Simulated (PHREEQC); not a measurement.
Part of a PHREEQC output (ion-association model, phreeqc.dat) (species under 1e-09 mol/kgw left out):

```
Initial solution 1.

-----------------------------Solution composition------------------------------

	Elements           Molality       Moles

	C(4)              1.432e-05   1.432e-05  Equilibrium with CO2(g)
	K                 7.800e-02   7.800e-02
	Na                1.300e-03   1.300e-03
	P                 7.800e-02   7.800e-02

----------------------------Description of solution----------------------------

                                       pH  =   5.136      Charge balance
                                       pe  =   4.000
    Specific Conductance (µS/cm,  25°C)  = 7063
                        Density (g/cm³)  =   1.00435
                               Volume (L)  =   1.00627
                        Activity of water  =   0.997
                 Ionic strength (mol/kgw)  =   8.052e-02
                       Mass of water (kg)  =   1.000e+00
                 Total alkalinity (eq/kg)  =   1.300e-03
                       Total CO2 (mol/kg)  =   1.432e-05
                       Temperature (°C)  =  25.00
                  Electrical balance (eq)  =   1.390e-15
 Percent error, 100*(Cat-|An|)/(Cat+|An|)  =   0.00
                               Iterations  =  17
                                  Total H  = 1.111671e+02
                                  Total O  = 5.581825e+01

----------------------------Distribution of species----------------------------

                                               Log       Log       Log    mole V
   Species          Molality    Activity  Molality  Activity     Gamma  cm³/mol

   H+              8.757e-06   7.306e-06    -5.058    -5.136    -0.079      0.00
   OH-             1.776e-09   1.382e-09    -8.750    -8.860    -0.109     -3.78
   H2O             5.551e+01   9.973e-01     1.744    -0.001     0.000     18.07
C(4)          1.432e-05
   CO2             1.330e-05   1.355e-05    -4.876    -4.868     0.008     34.43
   HCO3-           1.027e-06   8.225e-07    -5.989    -6.085    -0.096     25.10
K             7.800e-02
   K+              7.792e-02   6.078e-02    -1.108    -1.216    -0.108      9.22
   KHPO4-          7.711e-05   6.178e-05    -4.113    -4.209    -0.096     38.44
Na            1.300e-03
   Na+             1.299e-03   1.036e-03    -2.886    -2.985    -0.098     -1.13
   NaHPO4-         1.314e-06   1.053e-06    -5.881    -5.978    -0.096     39.30
P             7.800e-02
   H2PO4-          7.656e-02   6.134e-02    -1.116    -1.212    -0.096     33.54
   HPO4-2          1.294e-03   5.213e-04    -2.888    -3.283    -0.395      7.66
   KHPO4-          7.711e-05   6.178e-05    -4.113    -4.209    -0.096     38.44
   H3PO4           6.477e-05   6.598e-05    -4.189    -4.181     0.008     47.41
   NaHPO4-         1.314e-06   1.053e-06    -5.881    -5.978    -0.096     39.30

------------------------------Saturation indices-------------------------------

  Phase               SI** log IAP   log K(298 K,   1 atm)

  CO2(g)           -3.40     -4.87   -1.47  CO2	 Pressure   0.0 atm, phi 1.000
  H2(g)           -18.32    -21.42   -3.10  H2
  H2O(g)           -1.50     -0.00    1.50  H2O
  O2(g)           -46.64    -49.54   -2.89  O2

**For a gas, SI = log10(fugacity). Fugacity = pressure * phi / 1 atm.
  For ideal gases, phi = 1.
```

**Question.** What share of the C does its main species hold, and what mean charge does dissolved C carry?

**Answer.** CO2 holds 93 % of the C; over all its species the charge per C is -0.07.

No solid was allowed to form. Rows of some solids may be left out of the saturation table. The pe isn't typed and stays at its default of 4, so the indices of metals, sulfur and redox gases mean little.
